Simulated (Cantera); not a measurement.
Predominance diagram of Mg at 1500 K against the partial pressures of O₂ and Cl₂ (log10, bar). Cantera with NASA thermochemical tables; ideal gases at 1 bar, condensed phases pure. Candidates: Mg(l), MgCl₂(l), MgO(s). Only these pure phases compete in this equilibrium. Not in the tables: oxide halides.

```
log p(Cl₂) \ log p(O₂)
        columns: -19, -18.2, -17.3, -16.5, -15.7, -14.9, -14, -13.2, -12.4, -11.6, -10.7, -9.9, -9.1, -8.3, -7.4, -6.6, -5.8, -5, -4.1, -3.3, -2.5, -1.7, -0.8, 0
      0  A A A A A A A A A A A A A A A A A A A A A A A B
   -1.9  A A A A A A A A A A A A A A A A A A B B B B B B
   -3.8  A A A A A A A A A A A A A A B B B B B B B B B B
   -5.7  A A A A A A A A A B B B B B B B B B B B B B B B
   -7.6  A A A A B B B B B B B B B B B B B B B B B B B B
   -9.5  B B B B B B B B B B B B B B B B B B B B B B B B
  -11.4  B B B B B B B B B B B B B B B B B B B B B B B B
  -13.3  B B B B B B B B B B B B B B B B B B B B B B B B
  -15.2  B B B B B B B B B B B B B B B B B B B B B B B B
  -17.1  B B B B B B B B B B B B B B B B B B B B B B B B
    -19  B B B B B B B B B B B B B B B B B B B B B B B B
```

A: MgCl₂(l); B: MgO(s).
